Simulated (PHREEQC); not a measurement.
Part of a PHREEQC output (ion-association model, phreeqc.dat) (species under 1e-09 mol/kgw left out):

```
Initial solution 1.

-----------------------------Solution composition------------------------------

	Elements           Molality       Moles

	Cl                1.300e-02   1.300e-02
	Cu(2)             1.000e-02   1.000e-02
	Na                6.000e-04   6.000e-04
	S(6)              1.030e-02   1.030e-02

----------------------------Description of solution----------------------------

                                       pH  =   2.053      Charge balance
                                       pe  =   4.000
    Specific Conductance (µS/cm,  25°C)  = 5507
                        Density (g/cm³)  =   0.99890
                               Volume (L)  =   1.00322
                        Activity of water  =   0.999
                 Ionic strength (mol/kgw)  =   3.959e-02
                       Mass of water (kg)  =   1.000e+00
                 Total alkalinity (eq/kg)  =  -1.300e-02
                       Temperature (°C)  =  25.00
                  Electrical balance (eq)  =   1.561e-17
 Percent error, 100*(Cat-|An|)/(Cat+|An|)  =   0.00
                               Iterations  =   9
                                  Total H  = 1.110254e+02
                                  Total O  = 5.554742e+01

----------------------------Distribution of species----------------------------

                                               Log       Log       Log    mole V
   Species          Molality    Activity  Molality  Activity     Gamma  cm³/mol

   H+              1.025e-02   8.849e-03    -1.989    -2.053    -0.064      0.00
   H2O             5.551e+01   9.993e-01     1.744    -0.000     0.000     18.07
Cl            1.300e-02
   Cl-             1.286e-02   1.067e-02    -1.891    -1.972    -0.081     18.23
   CuCl+           1.365e-04   1.134e-04    -3.865    -3.945    -0.080      0.80
   CuCl2           6.437e-07   6.496e-07    -6.191    -6.187     0.004     31.02
Cu(2)         1.000e-02
   Cu+2            7.732e-03   3.951e-03    -2.112    -2.403    -0.292    -26.17
   CuSO4           2.131e-03   2.151e-03    -2.671    -2.667     0.004     13.09
   CuCl+           1.365e-04   1.134e-04    -3.865    -3.945    -0.080      0.80
   CuCl2           6.437e-07   6.496e-07    -6.191    -6.187     0.004     31.02
   CuOH+           5.370e-09   4.462e-09    -8.270    -8.350    -0.080     (0)
Na            6.000e-04
   Na+             5.921e-04   4.961e-04    -3.228    -3.304    -0.077     -1.24
   NaSO4-          7.878e-06   6.628e-06    -5.104    -5.179    -0.075     15.22
S(6)          1.030e-02
   SO4-2           5.412e-03   2.666e-03    -2.267    -2.574    -0.308     15.14
   HSO4-           2.749e-03   2.294e-03    -2.561    -2.639    -0.079     40.43
   CuSO4           2.131e-03   2.151e-03    -2.671    -2.667     0.004     13.09
   NaSO4-          7.878e-06   6.628e-06    -5.104    -5.179    -0.075     15.22

------------------------------Saturation indices-------------------------------

  Phase               SI** log IAP   log K(298 K,   1 atm)

  H2(g)           -12.16    -15.26   -3.10  H2
  H2O(g)           -1.50     -0.00    1.50  H2O
  Halite           -6.85     -5.28    1.57  NaCl
  O2(g)           -58.98    -61.87   -2.89  O2

**For a gas, SI = log10(fugacity). Fugacity = pressure * phi / 1 atm.
  For ideal gases, phi = 1.
```

What share of the Na does its main species hold, and what mean charge does dissolved Na carry?

Na+ holds 99 % of the Na; over all its species the charge per Na is 0.97.

This is a speciation only: nothing precipitates in the calculation. Species that the database lacks are ignored. Rows of some solids may be left out of the saturation table. The pe isn't typed and stays at its default of 4, so the indices of metals, sulfur and redox gases mean little.
